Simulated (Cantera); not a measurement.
What does this Cantera script print?

```python
import numpy as np
import cantera as ct

gas = ct.Solution("gri30.yaml")
gas.TPX = 400, 660000, {'CH4': 1, 'O2': 1.2, 'N2': 4.77}
flame = ct.FreeFlame(gas, width=0.011)
flame.set_refine_criteria(ratio=3, slope=0.08, curve=0.16)
flame.transport_model = "mixture-averaged"
flame.solve(loglevel=0, auto=True)
z, T = flame.grid, flame.T
thick = (T[-1] - T[0]) / np.gradient(T, z).max()
show = ['CH4', 'O2', 'C2H4', 'CH2CO', 'O', 'H2O2']
print(f"laminar burning velocity  {flame.velocity[0] * 100:.3f} cm/s")
print(f"burnt temperature         {T[-1]:.1f} K")
print(f"thermal thickness         {thick * 1e3:.4f} mm")
print(f"grid points               {len(z)}")
z0 = z[flame.heat_release_rate.argmax()]
print(f"{'z/mm':>9s}{'T/K':>9s}{'u/(m/s)':>9s}" + "".join(f"{s:>11s}" for s in show))
rows = []
for k in (-3, -2, -1.5, -1, -0.5, -0.25, 0, 0.25, 0.5, 1, 2, 4, 8):
    zz = z0 + k * thick
    rows.append([k * thick, np.interp(zz, z, T), np.interp(zz, z, flame.velocity),
                 *(np.interp(zz, z, flame.X[gas.species_index(s)]) for s in show)])
    print(f"{rows[-1][0] * 1e3:9.3f}{rows[-1][1]:9.1f}{rows[-1][2]:9.3f}" + "".join(f"{x:11.3e}" for x in rows[-1][3:]))
```

Result:

```
laminar burning velocity  7.128 cm/s
burnt temperature         1844.6 K
thermal thickness         0.3962 mm
grid points               106
     z/mm      T/K  u/(m/s)        CH4         O2       C2H4      CH2CO          O       H2O2
   -1.189    401.7    0.072  1.427e-01  1.713e-01  4.951e-07  3.740e-08  1.155e-18  1.444e-07
   -0.792    412.5    0.074  1.409e-01  1.697e-01  5.531e-06  5.175e-07  2.035e-16  1.211e-06
   -0.594    443.6    0.080  1.376e-01  1.667e-01  2.708e-05  3.024e-06  4.787e-15  4.684e-06
   -0.396    581.5    0.107  1.260e-01  1.547e-01  1.854e-04  2.653e-05  5.412e-13  2.270e-05
   -0.198   1018.3    0.191  9.022e-02  1.106e-01  1.120e-03  2.079e-04  2.743e-08  7.526e-05
   -0.099   1365.5    0.259  5.984e-02  6.950e-02  2.200e-03  4.757e-04  1.285e-06  1.733e-05
    0.000   1672.8    0.321  3.176e-02  2.962e-02  2.568e-03  6.209e-04  4.843e-06  1.655e-06
    0.099   1816.7    0.350  1.872e-02  9.924e-03  1.237e-03  2.906e-04  2.743e-06  4.577e-07
    0.198   1861.2    0.359  1.423e-02  3.677e-03  5.174e-04  1.158e-04  8.928e-07  1.374e-07
    0.396   1877.8    0.363  1.090e-02  7.318e-04  1.862e-04  3.358e-05  1.346e-07  2.118e-08
    0.792   1872.6    0.363  8.220e-03  5.751e-05  1.077e-04  1.578e-05  1.337e-08  1.555e-09
    1.585   1861.8    0.362  6.052e-03  1.286e-06  8.660e-05  1.251e-05  4.151e-09  7.247e-11
    3.170   1851.8    0.362  4.513e-03  5.839e-09  7.238e-05  9.596e-06  3.324e-09  3.097e-11
```

Computed with Cantera and GRI-Mech 3.0 (53 species, 325 reactions). Burning velocities carry a grid error of a few per cent, more on coarse grids.
